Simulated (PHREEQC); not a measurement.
Part of a PHREEQC output (ion-association model, wateq4f.dat) (species under 1e-09 mol/kgw left out):

```
Initial solution 1.

-----------------------------Solution composition------------------------------

	Elements           Molality       Moles

	C(4)              3.100e-03   3.100e-03
	Cl                2.400e-01   2.400e-01
	K                 3.100e-03   3.100e-03
	N(-3)             3.800e-05   3.800e-05
	Na                2.400e-01   2.400e-01

----------------------------Description of solution----------------------------

                                       pH  =   7.348      Charge balance
                                       pe  =   4.000
                        Activity of water  =   0.992
                 Ionic strength (mol/kgw)  =   2.428e-01
                       Mass of water (kg)  =   1.000e+00
                 Total alkalinity (eq/kg)  =   3.138e-03
                       Total CO2 (mol/kg)  =   3.100e-03
                       Temperature (°C)  =  89.00
                  Electrical balance (eq)  =   4.871e-12
 Percent error, 100*(Cat-|An|)/(Cat+|An|)  =   0.00
                               Iterations  =   6
                                  Total H  = 1.110153e+02
                                  Total O  = 5.551535e+01

----------------------------Distribution of species----------------------------

                                               Log       Log       Log    mole V
   Species          Molality    Activity  Molality  Activity     Gamma  cm³/mol

   OH-             1.196e-05   7.879e-06    -4.922    -5.104    -0.181     (0)
   H+              5.846e-08   4.489e-08    -7.233    -7.348    -0.115      0.00
   H2O             5.551e+01   9.917e-01     1.744    -0.004     0.000     18.65
C(4)          3.100e-03
   HCO3-           2.557e-03   1.806e-03    -2.592    -2.743    -0.151     (0)
   NaCO3-          1.869e-04   1.320e-04    -3.728    -3.879    -0.151     (0)
   CO2             1.828e-04   1.933e-04    -3.738    -3.714     0.024     (0)
   NaHCO3          1.614e-04   1.707e-04    -3.792    -3.768     0.024     (0)
   CO3-2           1.188e-05   2.958e-06    -4.925    -5.529    -0.604     (0)
Cl            2.400e-01
   Cl-             2.400e-01   1.594e-01    -0.620    -0.797    -0.178     (0)
K             3.100e-03
   K+              3.100e-03   2.059e-03    -2.509    -2.686    -0.178     (0)
N(-3)         3.800e-05
   NH4+            2.795e-05   1.978e-05    -4.554    -4.704    -0.150     (0)
   NH3             1.005e-05   1.005e-05    -4.998    -4.998     0.000     (0)
Na            2.400e-01
   Na+             2.397e-01   1.681e-01    -0.620    -0.774    -0.154     (0)
   NaCO3-          1.869e-04   1.320e-04    -3.728    -3.879    -0.151     (0)
   NaHCO3          1.614e-04   1.707e-04    -3.792    -3.768     0.024     (0)

------------------------------Saturation indices-------------------------------

  Phase               SI** log IAP   log K(362 K,   1 atm)

  CO2(g)           -1.78     -3.71   -1.94  CO2
  H2(g)           -22.70    -26.07   -3.38  H2
  H2O(g)           -0.15     -0.00    0.15  H2O
  Halite           -3.27     -1.57    1.70  NaCl
  Nahcolite        -3.45     -3.52   -0.07  NaHCO3
  Natron           -7.84     -7.11    0.73  Na2CO3:10H2O
  NH3(g)           -5.71     -5.00    0.71  NH3
  O2(g)           -20.12    -23.24   -3.11  O2
  Thermonatrite    -6.84     -7.08   -0.24  Na2CO3:H2O
  Trona            -7.48    -10.60   -3.13  NaHCO3:Na2CO3:2H2O

**For a gas, SI = log10(fugacity). Fugacity = pressure * phi / 1 atm.
  For ideal gases, phi = 1.
```

Problem. What share of the C does its main species hold, and what mean charge does dissolved C carry?

Solution. HCO3- holds 82 % of the C; over all its species the charge per C is -0.89.

Precipitation was switched off in this run. At this temperature some constants are extrapolated from 25 °C, and those without enthalpy data are left unchanged. Rows of some solids may be left out of the saturation table. The pe isn't typed and stays at its default of 4, so the indices of metals, sulfur and redox gases mean little. Solids whose constants lack an enthalpy keep their 25 °C log K in the table.
